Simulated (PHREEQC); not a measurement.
Part of a PHREEQC output (ion-association model, phreeqc.dat) (species under 1e-09 mol/kgw left out):

```
Initial solution 1.

-----------------------------Solution composition------------------------------

	Elements           Molality       Moles

	C(4)              3.377e-04   3.377e-04  Equilibrium with CO2(g)
	F                 1.436e-01   1.436e-01
	N(-3)             2.320e-02   2.320e-02
	Si                4.100e-03   4.100e-03

----------------------------Description of solution----------------------------

                                       pH  =   2.310      Charge balance
                                       pe  =   4.000
    Specific Conductance (µS/cm,  25°C)  = 4025
                        Density (g/cm³)  =   0.99855
                               Volume (L)  =   1.00484
                        Activity of water  =   0.998
                 Ionic strength (mol/kgw)  =   3.293e-02
                       Mass of water (kg)  =   1.000e+00
                 Total alkalinity (eq/kg)  =  -1.204e-01
                       Total CO2 (mol/kg)  =   3.377e-04
                       Temperature (°C)  =  25.00
                  Electrical balance (eq)  =  -4.705e-14
 Percent error, 100*(Cat-|An|)/(Cat+|An|)  =  -0.00
                               Iterations  =  16
                                  Total H  = 1.112092e+02
                                  Total O  = 5.550689e+01

----------------------------Distribution of species----------------------------

                                               Log       Log       Log    mole V
   Species          Molality    Activity  Molality  Activity     Gamma  cm³/mol

   H+              5.628e-03   4.899e-03    -2.250    -2.310    -0.060      0.00
   H2O             5.551e+01   9.975e-01     1.744    -0.001     0.000     18.07
C(4)          3.377e-04
   CO2             3.377e-04   3.403e-04    -3.471    -3.468     0.003     34.43
   HCO3-           3.620e-08   3.081e-08    -7.441    -7.511    -0.070     24.90
   (CO2)2          2.109e-09   2.125e-09    -8.676    -8.673     0.003     68.87
F             1.436e-01
   HF              9.295e-02   9.366e-02    -1.032    -1.028     0.003     12.50
   F-              1.520e-02   1.275e-02    -1.818    -1.895    -0.077     -1.17
   HF2-            5.423e-03   4.581e-03    -2.266    -2.339    -0.073     22.20
   SiF6-2          4.100e-03   2.126e-03    -2.387    -2.672    -0.285     43.14
N(-3)         2.320e-02
   NH4+            2.320e-02   1.927e-02    -1.635    -1.715    -0.081     18.08
   NH3             2.225e-09   2.242e-09    -8.653    -8.649     0.003     24.42
Si            4.100e-03
   SiF6-2          4.100e-03   2.126e-03    -2.387    -2.672    -0.285     43.14

------------------------------Saturation indices-------------------------------

  Phase               SI** log IAP   log K(298 K,   1 atm)

  Chalcedony       -8.70    -12.25   -3.55  SiO2
  CO2(g)           -2.00     -3.47   -1.47  CO2	 Pressure   0.0 atm, phi 1.000
  H2(g)           -12.67    -15.77   -3.10  H2
  H2O(g)           -1.50     -0.00    1.50  H2O
  NH3(g)          -10.45     -8.65    1.80  NH3
  O2(g)           -57.95    -60.84   -2.89  O2
  Quartz           -8.27    -12.25   -3.98  SiO2
  SiO2(a)          -9.54    -12.25   -2.71  SiO2

**For a gas, SI = log10(fugacity). Fugacity = pressure * phi / 1 atm.
  For ideal gases, phi = 1.
```

Q: What share of the F does its main species hold, and what mean charge does dissolved F carry?

A: HF holds 65 % of the F; over all its species the charge per F is -0.20.

This is a speciation only: nothing precipitates in the calculation. SiF6-2 is the database's only silicon fluoride. Rows of some solids may be left out of the saturation table. The pe isn't typed and stays at its default of 4, so the indices of metals, sulfur and redox gases mean little. The printed conductance leaves out ions that have no diffusion coefficient in the database.
